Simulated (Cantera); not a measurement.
Cantera run:

```python
import numpy as np
import cantera as ct

gas_names = """
    H HO2 H2 H2O H2O2 O OH O2 O3 Si SiH SiH2 SiH3 SiH4 SiO SiO2 Si2 Si3
""".split()
cond_names = """
    H2O(s) H2O(L) Si(cr) Si(L) SiO2(Lqz) SiO2(hqz) SiO2(L)
""".split()


# ... load() reads the species with a 1 bar reference pressure and builds the phases ...
atoms = {
    'Si': {'Si': 1},
    'H2O': {'H': 2, 'O': 1},
    'H2': {'H': 2},
}
top_T = {}  # K; cautious upper limits of use, not melting points


# ... equilibrate(T, P, feed) seeds the gas with the atoms and calls Mixture.equilibrate('TP', solver="vcs", rtol=1e-11, max_steps=5000) ...
results = []
feed = {'Si': 1, 'H2O': 0.056, 'H2': 6.2}  # mol
for P in [0.1, 1, 10, 100, 1000, 10000, 100000, 1000000]:
    for T in [1173, 1248, 1323, 1398, 1473, 1548, 1623, 1698, 1773, 1848, 1923, 1998]:
        mix = equilibrate(T, P, feed)
        results.append((T, P, feed, dict(zip(mix.species_names, mix.species_moles))))

for T, P, feed, n in results:
    print(f"{T:7g} {P:10.4g}  " + (" + ".join(c for c in cond_names if n.get(c, 0) > 1e-12) or "gas only"))
```

Result:

```
   1173        0.1  Si(cr)
   1248        0.1  Si(cr)
   1323        0.1  Si(cr)
   1398        0.1  Si(cr)
   1473        0.1  Si(cr)
   1548        0.1  Si(cr)
   1623        0.1  gas only
   1698        0.1  gas only
   1773        0.1  gas only
   1848        0.1  gas only
   1923        0.1  gas only
   1998        0.1  gas only
   1173          1  Si(cr)
   1248          1  Si(cr)
   1323          1  Si(cr)
   1398          1  Si(cr)
   1473          1  Si(cr)
   1548          1  Si(cr)
   1623          1  Si(cr)
   1698          1  Si(L)
   1773          1  gas only
   1848          1  gas only
   1923          1  gas only
   1998          1  gas only
   1173         10  Si(cr) + SiO2(hqz)
   1248         10  Si(cr)
   1323         10  Si(cr)
   1398         10  Si(cr)
   1473         10  Si(cr)
   1548         10  Si(cr)
   1623         10  Si(cr)
   1698         10  Si(L)
   1773         10  Si(L)
   1848         10  Si(L)
   1923         10  gas only
   1998         10  gas only
   1173        100  Si(cr) + SiO2(hqz)
   1248        100  Si(cr) + SiO2(hqz)
   1323        100  Si(cr)
   1398        100  Si(cr)
   1473        100  Si(cr)
   1548        100  Si(cr)
   1623        100  Si(cr)
   1698        100  Si(L)
   1773        100  Si(L)
   1848        100  Si(L)
   1923        100  Si(L)
   1998        100  Si(L)
   1173       1000  Si(cr) + SiO2(hqz)
   1248       1000  Si(cr) + SiO2(hqz)
   1323       1000  Si(cr) + SiO2(hqz)
   1398       1000  Si(cr) + SiO2(hqz)
   1473       1000  Si(cr)
   1548       1000  Si(cr)
   1623       1000  Si(cr)
   1698       1000  Si(L)
   1773       1000  Si(L)
   1848       1000  Si(L)
   1923       1000  Si(L)
   1998       1000  Si(L)
   1173      1e+04  Si(cr) + SiO2(hqz)
   1248      1e+04  Si(cr) + SiO2(hqz)
   1323      1e+04  Si(cr) + SiO2(hqz)
   1398      1e+04  Si(cr) + SiO2(hqz)
   1473      1e+04  Si(cr) + SiO2(hqz)
   1548      1e+04  Si(cr)
   1623      1e+04  Si(cr)
   1698      1e+04  Si(L)
   1773      1e+04  Si(L)
   1848      1e+04  Si(L)
   1923      1e+04  Si(L)
   1998      1e+04  Si(L)
   1173      1e+05  Si(cr) + SiO2(hqz)
   1248      1e+05  Si(cr) + SiO2(hqz)
   1323      1e+05  Si(cr) + SiO2(hqz)
   1398      1e+05  Si(cr) + SiO2(hqz)
   1473      1e+05  Si(cr) + SiO2(hqz)
   1548      1e+05  Si(cr) + SiO2(hqz)
   1623      1e+05  Si(cr) + SiO2(hqz)
   1698      1e+05  Si(L)
   1773      1e+05  Si(L)
   1848      1e+05  Si(L)
   1923      1e+05  Si(L)
   1998      1e+05  Si(L)
   1173      1e+06  Si(cr) + SiO2(hqz)
   1248      1e+06  Si(cr) + SiO2(hqz)
   1323      1e+06  Si(cr) + SiO2(hqz)
   1398      1e+06  Si(cr) + SiO2(hqz)
   1473      1e+06  Si(cr) + SiO2(hqz)
   1548      1e+06  Si(cr) + SiO2(hqz)
   1623      1e+06  Si(cr) + SiO2(hqz)
   1698      1e+06  Si(L) + SiO2(L)
   1773      1e+06  Si(L) + SiO2(L)
   1848      1e+06  Si(L) + SiO2(L)
   1923      1e+06  Si(L)
   1998      1e+06  Si(L)
```

These are equilibrium values from Cantera (NASA tables, ideal gas, pure condensed phases), not measurements of a reactor. Each liquid is taken as pure. Mutual solubility and eutectic melting of coexisting phases are not modelled. The tables hold silica as quartz up to 1696 K and as liquid above; real silica turns to tridymite and cristobalite and melts near 1996 K. Gases not in the tables: Si(OH)4.
